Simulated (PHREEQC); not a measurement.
Predominance of As at 25 °C: total As 3e-05 mol/kgw, P 0.00024, in an inert sodium salt; pH is set by adding NaOH or an inert acid, and the ionic strength runs from 0.10 to 0.25 mol/kgw over the map. No CO2 enters from the air. The second axis is pe, inside the stability field of water, with full redox equilibrium. Solids allowed: Arsenolite, As_native. Others were left out.  Each point names the form that holds most of the As.

The numbers come from PHREEQC with the ion-association model, wateq4f.dat.

Problem. Which form predominates at each of these points? (1) pH 1, pe 0 (Eh 0.00 V); (2) pH 13, pe -8 (Eh -0.47 V); (3) pH 10, pe 5 (Eh 0.30 V); (4) pH 4, pe 10 (Eh 0.59 V); (5) pH 13, pe -7 (Eh -0.41 V); (6) pH 1, pe 18 (Eh 1.06 V); (7) pH 4, pe 2 (Eh 0.12 V).

Solution. (1) As_native (solid); (2) AsO4-3; (3) HAsO4-2; (4) H2AsO4-; (5) AsO4-3; (6) H3AsO4 (aq); (7) H3AsO3 (aq).

Phases and species missing from the database can't appear, and slow reactions may keep a real system off this map. H3PO4, which wateq4f.dat lacks, is added to it with the constant of phreeqc.dat.
